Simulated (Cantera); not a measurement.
Input: 1 mol Si, 0.0035 mol O₂, 510 mol H₂.

Method: chemical equilibrium by Gibbs-energy minimisation in Cantera with the NASA 1993 tables (ideal gas, pure condensed phases). Candidate condensed phases: H₂O, Si, SiO₂; 18 gas species. Mutual solubility and eutectic melting of coexisting phases are not modelled. The tables hold silica as quartz up to 1696 K and as liquid above; real silica turns to tridymite and cristobalite and melts near 1996 K. The numbers say what is thermodynamically allowed, not how fast it happens.

Q: What condenses at these points (T in K, P in Pa): (1623, 10); (1323, 100000); (1373, 100); (1423, 100); (1723, 1); (1673, 1000)?

A: 
```json
[
 {"T (K)": "1623", "P in Pa": "10", "condensed phases": "Si", "Si condensed (%)": "16.6"},
 {"T (K)": "1323", "P in Pa": "100000", "condensed phases": "Si + SiO₂", "Si condensed (%)": "99.3"},
 {"T (K)": "1373", "P in Pa": "100", "condensed phases": "Si", "Si condensed (%)": "99.3"},
 {"T (K)": "1423", "P in Pa": "100", "condensed phases": "Si", "Si condensed (%)": "99.2"},
 {"T (K)": "1723", "P in Pa": "1", "condensed phases": "gas only", "Si condensed (%)": "0.0"},
 {"T (K)": "1673", "P in Pa": "1000", "condensed phases": "Si", "Si condensed (%)": "96.2"}
]
```
